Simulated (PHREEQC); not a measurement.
Part of a PHREEQC output (ion-association model, wateq4f.dat) (species under 1e-09 mol/kgw left out):

```
Initial solution 1.

-----------------------------Solution composition------------------------------

	Elements           Molality       Moles

	Cu(2)             4.200e-02   4.200e-02
	S(6)              4.200e-02   4.200e-02
	Si                2.400e-07   2.400e-07
	Tma               1.500e-02   1.500e-02

----------------------------Description of solution----------------------------

                                       pH  =   6.126      Charge balance
                                       pe  =   4.000
                        Activity of water  =   0.999
                 Ionic strength (mol/kgw)  =   1.112e-01
                       Mass of water (kg)  =   1.000e+00
                 Total alkalinity (eq/kg)  =   1.500e-02
                       Temperature (°C)  =  25.00
                  Electrical balance (eq)  =   1.380e-12
 Percent error, 100*(Cat-|An|)/(Cat+|An|)  =   0.00
                               Iterations  =   8
                                  Total H  = 1.110274e+02
                                  Total O  = 5.568922e+01

----------------------------Distribution of species----------------------------

                                               Log       Log       Log    mole V
   Species          Molality    Activity  Molality  Activity     Gamma  cm³/mol

   H+              9.109e-07   7.479e-07    -6.041    -6.126    -0.086      0.00
   OH-             1.774e-08   1.337e-08    -7.751    -7.874    -0.123     (0)
   H2O             5.551e+01   9.986e-01     1.744    -0.001     0.000     18.07
Cu(2)         4.200e-02
   Cu+2            1.490e-02   5.790e-03    -1.827    -2.237    -0.411     (0)
   CuSO4           1.231e-02   1.263e-02    -1.910    -1.899     0.011     (0)
   Cu2(OH)2+2      7.240e-03   2.616e-03    -2.140    -2.582    -0.442     (0)
   Cu(OH)2         2.102e-04   2.157e-04    -3.677    -3.666     0.011     (0)
   CuOH+           1.015e-04   7.732e-05    -3.993    -4.112    -0.118     (0)
S(6)          4.200e-02
   SO4-2           2.969e-02   1.068e-02    -1.527    -1.971    -0.444     (0)
   CuSO4           1.231e-02   1.263e-02    -1.910    -1.899     0.011     (0)
   HSO4-           1.010e-06   7.766e-07    -5.996    -6.110    -0.114     (0)
Si            2.400e-07
   H4SiO4          2.399e-07   2.462e-07    -6.620    -6.609     0.011     (0)
Tma           1.500e-02
   Tma+            1.500e-02   1.142e-02    -1.824    -1.942    -0.118     (0)

------------------------------Saturation indices-------------------------------

  Phase               SI** log IAP   log K(298 K,   1 atm)

  Antlerite         7.53     15.82    8.29  Cu3(OH)4SO4
  Brochantite      10.49     25.83   15.34  Cu4(OH)6SO4
  Chalcanthite     -1.57     -4.21   -2.64  CuSO4:5H2O
  Chalcedony       -3.06     -6.61   -3.55  SiO2
  Cristobalite     -3.02     -6.61   -3.59  SiO2
  Cu(OH)2           1.37     10.01    8.64  Cu(OH)2
  CuOCuSO4         -5.72      5.81   11.53  CuO:CuSO4
  CuSO4            -7.22     -4.21    3.01  CuSO4
  Dioptase         -3.09      3.41    6.50  CuSiO3:H2O
  H2(g)           -20.25    -23.40   -3.15  H2
  H2O(g)           -1.51     -0.00    1.51  H2O
  Langite           9.04     25.83   16.79  Cu4(OH)6SO4:H2O
  O2(g)           -42.68    -45.58   -2.89  O2
  Quartz           -2.63     -6.61   -3.98  SiO2
  Silicagel        -3.59     -6.61   -3.02  SiO2
  SiO2(a)          -3.90     -6.61   -2.71  SiO2
  Tenorite          2.39     10.01    7.62  CuO

**For a gas, SI = log10(fugacity). Fugacity = pressure * phi / 1 atm.
  For ideal gases, phi = 1.
```

Problem. What share of the S does its main species hold, and what mean charge does dissolved S carry?

Solution. SO4-2 holds 71 % of the S; over all its species the charge per S is -1.41.

No solid was allowed to form. The solution is supersaturated, for example in Brochantite, Antlerite, so a real one may precipitate; this is no full list. (CH3)4N+ isn't in the database: it is added as a free cation with an ion size of 4 Å. Rows of some solids may be left out of the saturation table. The pe isn't typed and stays at its default of 4, so the indices of metals, sulfur and redox gases mean little.
